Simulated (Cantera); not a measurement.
A Cantera script and what it prints.

```python
import numpy as np
import cantera as ct

gas_names = """
    O2 F2
""".split()
cond_names = """
    Cu(cr) CuF2(s) CuO(s) Cu2O(s)
""".split()


# ... load() reads the species with a 1 bar reference pressure and builds the phases ...
species = {s.name: s for s in load("nasa_gas.yaml", gas_names) + load("nasa_condensed.yaml", cond_names)}
T = 675
g = {n: (s.thermo.h(T) - T * s.thermo.s(T)) / (ct.gas_constant * T * np.log(10)) for n, s in species.items()}
valid = cond_names  # the entries whose range holds T


def stable(la, lb):
    # potentials (over RT ln 10) of the two non-metals from log10 p(O2) and log10 p(F2) in bar
    mu = {}
    mu["O"] = (g["O2"] + la) / 2
    mu["F"] = (g["F2"] + lb) / 2
    cost = {}
    for n in valid:
        c = species[n].composition
        cost[n] = (g[n] - sum(c.get(e, 0) * m for e, m in mu.items())) / c["Cu"]
    return min(cost, key=cost.get)


results = []
for lb in [1, -2.8, -6.6, -10.5, -14.3, -18.1, -21.9, -25.7, -29.5, -33.4, -37.2, -41]:
    row = [stable(la, lb) for la in [-56, -53.5, -51, -48.6, -46.1, -43.6, -41.1, -38.7, -36.2, -33.7, -31.2, -28.7, -26.3, -23.8, -21.3, -18.8, -16.3, -13.9, -11.4, -8.9, -6.4, -4, -1.5, 1]]
    results.append(row)
    print(f"{lb:6.1f}  " + " ".join(f"{valid.index(n):x}" for n in row))
print("key: " + ", ".join(f"{i:x} {n}" for i, n in enumerate(valid)))
```

Output:

```
   1.0  1 1 1 1 1 1 1 1 1 1 1 1 1 1 1 1 1 1 1 1 1 1 1 1
  -2.8  1 1 1 1 1 1 1 1 1 1 1 1 1 1 1 1 1 1 1 1 1 1 1 1
  -6.6  1 1 1 1 1 1 1 1 1 1 1 1 1 1 1 1 1 1 1 1 1 1 1 1
 -10.5  1 1 1 1 1 1 1 1 1 1 1 1 1 1 1 1 1 1 1 1 1 1 1 1
 -14.3  1 1 1 1 1 1 1 1 1 1 1 1 1 1 1 1 1 1 1 1 1 1 1 1
 -18.1  1 1 1 1 1 1 1 1 1 1 1 1 1 1 1 1 1 1 1 1 1 1 1 1
 -21.9  1 1 1 1 1 1 1 1 1 1 1 1 1 1 1 1 1 1 1 1 1 1 1 1
 -25.7  1 1 1 1 1 1 1 1 1 1 1 1 1 1 1 1 1 1 1 1 1 1 1 1
 -29.5  1 1 1 1 1 1 1 1 1 1 1 1 1 1 1 1 1 1 1 1 1 2 2 2
 -33.4  1 1 1 1 1 1 1 1 1 1 1 1 1 1 1 1 3 3 3 2 2 2 2 2
 -37.2  0 0 0 0 0 0 0 0 0 0 0 0 0 0 0 0 3 3 3 2 2 2 2 2
 -41.0  0 0 0 0 0 0 0 0 0 0 0 0 0 0 0 0 3 3 3 2 2 2 2 2
key: 0 Cu(cr), 1 CuF2(s), 2 CuO(s), 3 Cu2O(s)
```

Standard-state values (1 bar) from the NASA 1993 polynomials, evaluated with Cantera.
